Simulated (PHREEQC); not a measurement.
PHREEQC input (Pitzer model, pitzer.dat):

```
SOLUTION 1
  temp 25
  units mol/kgw
  pH 7 charge
  Cl 0.231
  Mg 0.096
  C(4) 8.3e-05
  K 0.039
END
```

Output:

```
Initial solution 1.

-----------------------------Solution composition------------------------------

	Elements           Molality       Moles

	C(4)              8.300e-05   8.300e-05
	Cl                2.310e-01   2.310e-01
	K                 3.900e-02   3.900e-02
	Mg                9.600e-02   9.600e-02

----------------------------Description of solution----------------------------

                                       pH  =   5.178      Charge balance
                                       pe  =   4.000
    Specific Conductance (µS/cm,  25°C)  = 21076
                        Density (g/cm³)  =   1.00638
                               Volume (L)  =   1.00564
                        Activity of water  =   0.994
                 Ionic strength (mol/kgw)  =   3.270e-01
                       Mass of water (kg)  =   1.000e+00
                 Total alkalinity (eq/kg)  =   1.204e-17
                       Total CO2 (mol/kg)  =   8.300e-05
                       Temperature (°C)  =  25.00
                  Electrical balance (eq)  =  -1.109e-13
 Percent error, 100*(Cat-|An|)/(Cat+|An|)  =  -0.00
                               Iterations  =  13
                         Gamma iterations  =   4
                      Osmotic coefficient  =   0.87216
                         Density of water  =   0.99704
                                  Total H  = 1.110125e+02
                                  Total O  = 5.550639e+01

----------------------------Distribution of species----------------------------

                                                    MacInnes  MacInnes
                                MacInnes       Log       Log       Log    mole V
   Species          Molality    Activity  Molality  Activity     Gamma  cm³/mol

   H+              8.489e-06   6.644e-06    -5.071    -5.178    -0.106      0.00
   OH-             2.813e-09   1.515e-09    -8.551    -8.820    -0.269     -3.24
   H2O             5.551e+01   9.943e-01     1.744    -0.002     0.000     18.07
C(4)          8.300e-05
   CO2             7.452e-05   7.732e-05    -4.128    -4.112     0.016     34.43
   HCO3-           8.477e-06   5.271e-06    -5.072    -5.278    -0.206     25.80
   MgCO3           8.880e-10   8.880e-10    -9.052    -9.052     0.000    -17.09
   CO3-2           3.538e-10   3.632e-11    -9.451   -10.440    -0.989     -1.53
Cl            2.310e-01
   Cl-             2.310e-01   1.571e-01    -0.636    -0.804    -0.167     18.57
K             3.900e-02
   K+              3.900e-02   2.770e-02    -1.409    -1.557    -0.149      9.44
Mg            9.600e-02
   Mg+2            9.600e-02   2.885e-02    -1.018    -1.540    -0.522    -20.74
   MgOH+           7.309e-09   6.702e-09    -8.136    -8.174    -0.038     (0)
   MgCO3           8.880e-10   8.880e-10    -9.052    -9.052     0.000    -17.09

------------------------------Saturation indices-------------------------------

  Phase               SI** log IAP   log K(298 K,   1 atm)

  Bischofite       -7.75     -3.16    4.59  MgCl2:6H2O
  Brucite          -8.30    -19.18  -10.88  Mg(OH)2
  Carnallite       -9.95     -5.52    4.42  KMgCl3:6H2O
  CO2(g)           -2.64     -4.11   -1.47  CO2
  H2O(g)           -1.51     -0.00    1.50  H2O
  Kalicinite       -7.23    -17.17   -9.94  KHCO3
  Magnesite        -4.15    -11.98   -7.83  MgCO3
  MgCl2_2H2O      -17.71     -3.15   14.56  MgCl2:2H2O
  MgCl2_4H2O      -10.14     -3.16    6.98  MgCl2:4H2O
  Sylvite          -3.26     -2.36    0.90  KCl

**For a gas, SI = log10(fugacity). Fugacity = pressure * phi / 1 atm.
  For ideal gases, phi = 1.
```

No solid was allowed to form. Species that the database lacks are ignored. Rows of some solids may be left out of the saturation table. The pe isn't typed and stays at its default of 4, so the indices of metals, sulfur and redox gases mean little.
